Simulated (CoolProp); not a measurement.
A single-stage vapour-compression cycle with the fluid: evaporating at 236.15 K (dew point), condensing at 268.15 K (bubble point), superheat 2 K, subcooling 5 K, compressor efficiency 0.85, no pressure losses. The same conditions are run with several fluids, on thermodynamics alone (safety and materials aside).

Model: reference Helmholtz-energy equation of state of each fluid (R142b: Lemmon 2006; R21: Platzer 1990; R152A: Outcalt 1996; isobutene: Lemmon 2005; isobutane: Bücker 2006; R1234yf: Lemmon 2022), in CoolProp. The equations of Platzer and Polt are older, rougher fits.

```json
[
 {"fluid": "R142b", "cooling COP": "5.81", "pressure ratio": "4.27", "discharge temperature (K)": "___", "refrigerating effect (kJ/kg)": "___", "volumetric capacity (kJ/m³)": "299"},
 {"fluid": "R21", "cooling COP": "5.79", "pressure ratio": "5.04", "discharge temperature (K)": "311.3", "refrigerating effect (kJ/kg)": "237", "volumetric capacity (kJ/m³)": "141"},
 {"fluid": "R152A", "cooling COP": "5.76", "pressure ratio": "4.00", "discharge temperature (K)": "296.4", "refrigerating effect (kJ/kg)": "299", "volumetric capacity (kJ/m³)": "564"},
 {"fluid": "isobutene", "cooling COP": "___", "pressure ratio": "___", "discharge temperature (K)": "283.8", "refrigerating effect (kJ/kg)": "___", "volumetric capacity (kJ/m³)": "275"},
 {"fluid": "isobutane", "cooling COP": "5.79", "pressure ratio": "3.93", "discharge temperature (K)": "279.1", "refrigerating effect (kJ/kg)": "331", "volumetric capacity (kJ/m³)": "330"},
 {"fluid": "R1234yf", "cooling COP": "5.68", "pressure ratio": "3.70", "discharge temperature (K)": "275.8", "refrigerating effect (kJ/kg)": "153", "volumetric capacity (kJ/m³)": "656"}
]
```

### Question
Complete the blanks.

### Answer

- R142b, discharge temperature (K): 287.1
- R142b, refrigerating effect (kJ/kg): 207
- isobutene, cooling COP: 5.82
- isobutene, pressure ratio: 4.16
- isobutene, refrigerating effect (kJ/kg): 363
